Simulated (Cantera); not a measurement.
A Cantera script and what it prints.

```python
import numpy as np
import cantera as ct

gas_names = """
    Electron F F+ F- FO FO2 F2 F2O FS2F,fluorodisu H H+ H- HF HOF HO2 HSO3F H2 H2+ H2- H2F2 H2O H2O+
    H2O2 H2S H2SO4 H3F3 H3O+ H4F4 H5F5 H6F6 H7F7 O O+ O- OH OH+ OH- O2 O2+ O2- O3 S S+ S- SF SF+ SF- SF2
    SF2+ SF2- SF3 SF3+ SF3- SF4 SF4+ SF4- SF5 SF5+ SF5- SF6 SF6- SH SO SOF2 SO2 SO2F2 SO3 S2
    S2F2,thiothiony S2O S8
""".split()
cond_names = """
    H2O(s) H2O(L) H2SO4(L) S(cr1) S(cr2) S(L)
""".split()


def load(file, names, dense=False):
    # The tables refer to 1 bar. Condensed volumes are neglected.
    table = {s.name: s for s in ct.Species.list_from_file(file)}
    out = []
    for n in names:
        d = dict(table[n].input_data)
        d["thermo"] = dict(d["thermo"], **{"reference-pressure": 1e5})
        if dense:
            d["equation-of-state"] = {"model": "constant-volume", "density": "1e6 g/cm^3"}
        out.append(ct.Species.from_dict(d))
    return out


gas = ct.Solution(thermo="ideal-gas", species=load("nasa_gas.yaml", gas_names))
cond = {s.name: ct.Solution(thermo="fixed-stoichiometry", species=[s], name=s.name)
        for s in load("nasa_condensed.yaml", cond_names, dense=True)}
atoms = {
    'SF6': {'S': 1, 'F': 6},
    'H2O': {'H': 2, 'O': 1},
}
top_T = {}  # K; cautious upper limits of use, not melting points


def equilibrate(T, P, feed):
    n = {}
    for name, mol in feed.items():
        for a, k in atoms[name].items():
            n[a] = n.get(a, 0.0) + k * mol
    gas.TPX = T, P, n
    mass = sum(n.values()) * gas.mean_molecular_weight
    gas.equilibrate("TP")
    valid = [c for c in cond.values() if c.min_temp <= T <= top_T.get(c.name, c.max_temp)]
    mix = ct.Mixture([(gas, mass / gas.mean_molecular_weight)] + [(c, 0.0) for c in valid])
    mix.T, mix.P = T, P
    mix.equilibrate("TP", solver="vcs", rtol=1e-11, max_steps=5000)
    return mix


results = []
feed = {'SF6': 1, 'H2O': 0.046}  # mol
P = 860  # Pa
for T in [3000, 3500, 4000, 4500, 5000]:
    mix = equilibrate(T, P, feed)
    results.append((T, P, feed, dict(zip(mix.species_names, mix.species_moles))))
    x = sorted(zip(gas.X, gas.species_names), reverse=True)
    print(f"T = {T:g} K  P = {P:g} Pa  gas = {mix.phase_moles(0):.4g} mol")
    print("   x: " + "  ".join(f"{s} {v:.3e}" for v, s in x if v > 0.0001))
    print("   condensed (mol): " + ("  ".join(f"{mix.phase(i).name} {mix.phase_moles(i):.4g}"
          for i in range(1, mix.n_phases) if mix.phase_moles(i) > 1e-12) or "none"))
```

It prints:

```
T = 3000 K  P = 860 Pa  gas = 7.001 mol
   x: F 8.427e-01  S 1.337e-01  HF 1.286e-02  O 3.670e-03  SO 2.856e-03  S2 2.403e-03  SF 1.430e-03  H 2.739e-04
   condensed (mol): none
T = 3500 K  P = 860 Pa  gas = 7.078 mol
   x: F 8.397e-01  S 1.404e-01  HF 7.869e-03  O 6.257e-03  H 5.121e-03  SO 2.377e-04  S2 2.151e-04  SF 1.921e-04
   condensed (mol): none
T = 4000 K  P = 860 Pa  gas = 7.128 mol
   x: F 8.404e-01  S 1.401e-01  H 1.155e-02  O 6.429e-03  HF 1.356e-03
   condensed (mol): none
T = 4500 K  P = 860 Pa  gas = 7.137 mol
   x: F 8.404e-01  S 1.399e-01  H 1.269e-02  O 6.441e-03  HF 2.002e-04  S+ 1.315e-04  Electron 1.303e-04
   condensed (mol): none
T = 5000 K  P = 860 Pa  gas = 7.142 mol
   x: F 8.401e-01  S 1.394e-01  H 1.284e-02  O 6.440e-03  S+ 5.669e-04  Electron 5.653e-04
   condensed (mol): none
```

These are equilibrium values from Cantera (NASA tables, ideal gas, pure condensed phases), not measurements of a reactor.
